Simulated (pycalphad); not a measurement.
Si-V solution, phase liquid, at 2350 K; mixing quantities and activities refer to the pure elements in the same phase at that temperature, stable or not.

Computed with pycalphad from the COST 507 light-alloy database (1999), at 1 atm. These are 1990s assessments: newer ones move some temperatures and phases.

The enthalpy of mixing at x = 0.5 is -45.22 kJ/mol.

Question: Take a regular solution with Ω = 4 ΔH(0.5). How do its activities of V, and those of an ideal solution, compare with the assessed ones?

Answer: Ω = -180.9 kJ/mol, a = x exp[Ω(1 − x)²/RT].

```
x(V)  ideal   regular  assessed  assessed / regular
----  -----  --------  --------  ------------------
0.02   0.02   2.75e-6   0.00341                1200
0.05   0.05   1.18e-5   0.00634                 540
0.1     0.1   5.53e-5   0.00892                 160
0.2     0.2  0.000534    0.0137                  26
0.3     0.3   0.00321    0.0240                 7.5
0.4     0.4    0.0143    0.0483                 3.4
0.5     0.5    0.0494     0.102                 2.1
0.6     0.6     0.136     0.210                 1.5
0.7     0.7     0.304     0.388                 1.3
0.8     0.8     0.552     0.622                 1.1
0.9     0.9     0.820     0.850                 1.0
0.95   0.95     0.928     0.937                 1.0
0.98   0.98     0.976     0.978                 1.0
```
The regular model is symmetric and has no excess entropy; the assessment has an excess entropy of -10.0 J/(mol K) at x = 0.5, and ΔH = -24.24 at x = 0.2 against -31.34 kJ/mol at 0.8.
